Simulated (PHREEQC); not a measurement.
## Acid mine or pickling water: speciation

Model water analysis in mmol/kgw, 25 °C, pH 1.87, pe 8.9:

```
constituent  mmol/kgw
-----------  --------
Na               16.9
K               0.906
Ca               7.34
Mg               11.1
Cl               16.5
S(6)             32.3
Mn(2)           0.966
Cd            0.00578
```

Na is adjusted to close the charge balance.
Valence states are taken as typed.

Computed with PHREEQC (ion-association model, phreeqc.dat).

Question: Give the saturation index SI = log(IAP/K) of Sylvite (KCl), Halite (NaCl), Gypsum (CaSO4:2H2O), before anything precipitates. Which could form?

Answer: Sylvite -5.96; Halite -5.40; Gypsum -0.34. All of them are undersaturated. (pH 1.87.)
